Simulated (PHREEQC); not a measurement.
PHREEQC input (ion-association model, phreeqc.dat):

```
SOLUTION 1
  temp 25
  units mol/kgw
  pH 7 charge
  F 0.15394
  Si 0.00059
  B 0.0026
  Cl 0.0026
END
```

Output (species under 1e-12 mol/kgw left out):

```
Initial solution 1.

-----------------------------Solution composition------------------------------

	Elements           Molality       Moles

	B                 2.600e-03   2.600e-03
	Cl                2.600e-03   2.600e-03
	F                 1.539e-01   1.539e-01
	Si                5.900e-04   5.900e-04

----------------------------Description of solution----------------------------

                                       pH  =   1.836      Charge balance
                                       pe  =   4.000
    Specific Conductance (µS/cm,  25°C)  = 5721
                        Density (g/cm³)  =   0.99853
                               Volume (L)  =   1.00469
                        Activity of water  =   0.997
                 Ionic strength (mol/kgw)  =   1.686e-02
                       Mass of water (kg)  =   1.000e+00
                 Total alkalinity (eq/kg)  =  -1.565e-01
                       Temperature (°C)  =  25.00
                  Electrical balance (eq)  =  -2.363e-14
 Percent error, 100*(Cat-|An|)/(Cat+|An|)  =  -0.00
                               Iterations  =  12
                                  Total H  = 1.111588e+02
                                  Total O  = 5.550622e+01

----------------------------Distribution of species----------------------------

                                               Log       Log       Log    mole V
   Species          Molality    Activity  Molality  Activity     Gamma  cm³/mol

   H+              1.627e-02   1.458e-02    -1.789    -1.836    -0.048      0.00
   H2O             5.551e+01   9.973e-01     1.744    -0.001     0.000     18.07
B             2.600e-03
   BF4-            2.592e-03   2.279e-03    -2.586    -2.642    -0.056     (0)
   BF3OH-          7.473e-06   6.568e-06    -5.127    -5.183    -0.056     (0)
   BF2(OH)2-       8.003e-08   7.034e-08    -7.097    -7.153    -0.056     (0)
   H3BO3           3.310e-09   3.323e-09    -8.480    -8.478     0.002     39.23
   BF(OH)3-        8.771e-12   7.709e-12   -11.057   -11.113    -0.056     (0)
Cl            2.600e-03
   Cl-             2.600e-03   2.280e-03    -2.585    -2.642    -0.057     18.17
F             1.539e-01
   HF              1.269e-01   1.274e-01    -0.897    -0.895     0.002     12.50
   F-              6.654e-03   5.827e-03    -2.177    -2.235    -0.058     -1.22
   HF2-            3.240e-03   2.848e-03    -2.489    -2.546    -0.056     22.15
   BF4-            2.592e-03   2.279e-03    -2.586    -2.642    -0.056     (0)
   SiF6-2          5.900e-04   3.569e-04    -3.229    -3.448    -0.218     42.94
   BF3OH-          7.473e-06   6.568e-06    -5.127    -5.183    -0.056     (0)
   BF2(OH)2-       8.003e-08   7.034e-08    -7.097    -7.153    -0.056     (0)
   BF(OH)3-        8.771e-12   7.709e-12   -11.057   -11.113    -0.056     (0)
Si            5.900e-04
   SiF6-2          5.900e-04   3.569e-04    -3.229    -3.448    -0.218     42.94

------------------------------Saturation indices-------------------------------

  Phase               SI** log IAP   log K(298 K,   1 atm)

  Chalcedony       -9.33    -12.88   -3.55  SiO2
  H2(g)           -11.72    -14.82   -3.10  H2
  H2O(g)           -1.50     -0.00    1.50  H2O
  O2(g)           -59.84    -62.74   -2.89  O2
  Quartz           -8.90    -12.88   -3.98  SiO2
  SiO2(a)         -10.17    -12.88   -2.71  SiO2

**For a gas, SI = log10(fugacity). Fugacity = pressure * phi / 1 atm.
  For ideal gases, phi = 1.
```

Precipitation was switched off in this run. SiF6-2 is the database's only silicon fluoride. Real BF4- forms and hydrolyses slowly; the run takes it at equilibrium. Rows of some solids may be left out of the saturation table. The pe isn't typed and stays at its default of 4, so the indices of metals, sulfur and redox gases mean little. The printed conductance leaves out ions that have no diffusion coefficient in the database.
